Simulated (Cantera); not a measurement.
Cantera with NASA thermochemical tables; ideal gases at 1 bar, condensed phases pure. Values are per mole of reaction as written; species without (g) are pure solids or liquids, kept so even where they would boil at 1 bar.

3 Li2O + N2O(g) ⇌ 6 Li + 2 NO2(g)

| T (K) | ΔH° (kJ) | ΔS° (J/K) | ΔG° (kJ) | log10 K |
|---|---|---|---|---|
| 525 | 1804.2 | 369.4 | 1610.3 | -160.21 |
| 550 | (withheld) | (withheld) | (withheld) | (withheld) |
| 575 | (withheld) | (withheld) | (withheld) | (withheld) |
| 600 | (withheld) | (withheld) | (withheld) | (withheld) |
| 625 | 1804.5 | 369.9 | 1573.3 | -131.49 |

**Question.** What belongs in the gaps?

**Answer.** 
- 550, ΔH° (kJ): 1804.4
- 550, ΔS° (J/K): 369.8
- 550, ΔG° (kJ): 1601.1
- 550, log10 K: -152.05
- 575, ΔH° (kJ): 1804.5
- 575, ΔS° (J/K): 369.9
- 575, ΔG° (kJ): 1591.8
- 575, log10 K: -144.60
- 600, ΔH° (kJ): 1804.6
- 600, ΔS° (J/K): 370.0
- 600, ΔG° (kJ): 1582.6
- 600, log10 K: -137.77
